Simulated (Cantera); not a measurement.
Charge: 1 mol CF4, 2.6 mol F2, at 2925 K and 0.540 bar.

Method: chemical equilibrium by Gibbs-energy minimisation in Cantera with the NASA 1993 tables (ideal gas, pure condensed phases). Candidate condensed phases: C; 13 gas species. Gases not in the tables: C2F6 and larger saturated fluorocarbons. The numbers say what is thermodynamically allowed, not how fast it happens.

Base state: F 0.867, CF2 0.0816, CF4 0.0409, CF3 0.00831, CF 0.00194, F2 7.48e-5 (mole fractions); condensed: gas only.

Q: What changes in the equilibrium state with this change: pressure from 0.540 bar to 0.133 bar?

A: 
| species | before | after |
|---|---|---|
| F | 0.867 | 0.878 |
| CF2 | 0.0816 | 0.106 |
| CF | 0.00194 | 0.0101 |
| CF4 | 0.0409 | 0.00331 |
| C | 1.03e-6 | 2.13e-5 |
| F2 | 7.48e-5 | 1.89e-5 |
| CF3 | 0.00831 | 0.00269 |

Q: What changes in the equilibrium state with this change: CF4 replaced by CH3F?

A: 
| species | before | after |
|---|---|---|
| HF | 0 | 0.577 |
| F | 0.867 | 0.231 |
| CF2 | 0.0816 | 0.167 |
| CF | 0.00194 | 0.0149 |
| CF4 | 0.0409 | 0.00591 |
| H | 0 | 0.000388 |
| C3 | 2.99e-9 | 7.23e-5 |
| C2 | 1.32e-8 | 1.10e-5 |
| C2F2 | 8.37e-7 | 4.94e-5 |
Further candidate phases: C6H6, C7H8, C8H18.
